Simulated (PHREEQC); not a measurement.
Metal-bearing waste water

Solution (20 °C): 0.25 mol/kgw Pb(NO3)2 and 0.0026 mol/kgw CaCl2. Closed to the air; pH follows from the charge balance.

Computed with PHREEQC (ion-association model, wateq4f.dat).

Each row changes one thing in this solution. No solid was allowed to form.

```tsv
case	pH	ionic strength (mol/kgw)	NO3- (mol/kgw)	PbNO3+ (mol/kgw)	Pb+2 (mol/kgw)	Cl- (mol/kgw)	SI of Pb(OH)2 (Pb(OH)2)	SI of Cotunnite (PbCl2)
as made	4.12	0.473	0.360	0.140	0.107	0.00264	-1.61	-2.20
CaCl2 replaced by PbCl2 at the same molality	4.11	___	0.359	0.141	0.109	0.00262	-1.61	-2.20
diluted 100-fold with water	5.23	0.00733	0.00488	0.000119	0.00237	___	-0.65	-6.64
Pb(NO3)2 from 0.25 to 0.275 mol/kgw	4.10	0.509	0.391	0.159	0.113	0.00257	-1.62	-2.20
Pb(NO3)2 from 0.25 to 0.225 mol/kgw	4.14	___	0.329	0.121	0.101	0.00271	-1.59	-2.20
temperature from 20 to 65 °C	4.10	0.485	0.367	0.133	0.113	0.00150	-0.29	-3.30
```

Problem. Fill in the missing entries.

Solution. 
- CaCl2 replaced by PbCl2 at the same molality, ionic strength (mol/kgw): 0.470
- diluted 100-fold with water, Cl- (mol/kgw): 4.91e-5
- Pb(NO3)2 from 0.25 to 0.225 mol/kgw, ionic strength (mol/kgw): 0.435

Away from 25 °C the constants follow the database's enthalpies or fits; those with neither stay at their 25 °C values.
